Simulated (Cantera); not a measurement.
Source: NASA polynomial tables (part measured, part estimated), evaluated in Cantera. Values are per mole of reaction as written; species without (g) are pure solids or liquids, kept so even where they would boil at 1 bar.

2 NF3(g) + SrO → N2O(g) + 6 F(g) + Sr

```
T (K)  ΔH° (kJ)  ΔS° (J/K)  ΔG° (kJ)  log10 K
-----  --------  ---------  --------  -------
1125        ___        ___       ___      ___
1225     1431.8      681.8     596.5   -25.44
1325     1431.6      681.7     528.4   -20.83
1425        ___        ___       ___      ___
1525        ___        ___       ___      ___
```

### Question
Some entries are withheld; supply them.

### Answer

- 1125, ΔH° (kJ): 1431.8
- 1125, ΔS° (J/K): 681.8
- 1125, ΔG° (kJ): 664.7
- 1125, log10 K: -30.86
- 1425, ΔH° (kJ): 1431.2
- 1425, ΔS° (J/K): 681.4
- 1425, ΔG° (kJ): 460.2
- 1425, log10 K: -16.87
- 1525, ΔH° (kJ): 1430.7
- 1525, ΔS° (J/K): 681.1
- 1525, ΔG° (kJ): 392.1
- 1525, log10 K: -13.43
